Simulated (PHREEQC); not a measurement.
0.39 g of hydrous ferric oxide (600 m²/g; 0.2 weak and 0.005 strong sites per Fe, Dzombak-Morel constants, diffuse double layer) in 1 kg of water with 0.05 mol/kgw of an inert sodium salt and 1.5e-05 mol CdCl2, 0.00079 mol NaH2PO4 and 2.6e-06 mol Na2SO4, at 25 °C; the pH is set by adding NaOH or the inert anion's acid. Oxygen is held at 0.21 atm. CO2 from the air is kept out. No solid was allowed to form.

Model: ion-association model, wateq4f.dat, run in PHREEQC.

```csv
pH,Cd sorbed (%),P sorbed (%),S sorbed (%),surface charge σ (C/m²),surface potential ψ (mV)
3,0.0,97.1,2.8,0.048,69
3.38,0.0,96.9,2.1,…,65
3.75,0.0,96.4,1.3,0.037,58
4.12,0.0,95.4,0.7,0.029,48
4.5,0.2,93.8,…,0.021,…
4.88,0.8,91.6,0.1,0.013,…
5.25,4.4,…,0.1,…,11
5.62,18.3,85.5,0.0,-0.001,-2
6,49.4,81.4,0.0,-0.008,-15
6.38,79.5,76.8,0.0,-0.015,-28
6.75,94.3,71.6,0.0,-0.021,…
7.12,98.8,65.9,0.0,-0.027,-46
7.5,99.8,59.4,0.0,-0.032,-52
7.88,100.0,51.9,0.0,-0.036,-57
8.25,100.0,43.0,0.0,-0.041,-62
8.62,100.0,33.0,0.0,…,-68
9,100.0,23.1,0.0,-0.053,-74
```

Task: Fill in the missing entries.

Result: 
- 3.38, surface charge σ (C/m²): 0.043
- 4.5, S sorbed (%): 0.3
- 4.5, surface potential ψ (mV): 37
- 4.88, surface potential ψ (mV): 24
- 5.25, P sorbed (%): 88.9
- 5.25, surface charge σ (C/m²): 0.006
- 6.75, surface potential ψ (mV): -38
- 8.62, surface charge σ (C/m²): -0.046

H3PO4, which wateq4f.dat lacks, is added to it with the constant of phreeqc.dat. The database has no phosphate complexes of Cd. The oxide is taken as insoluble; below pH 4 it would dissolve.
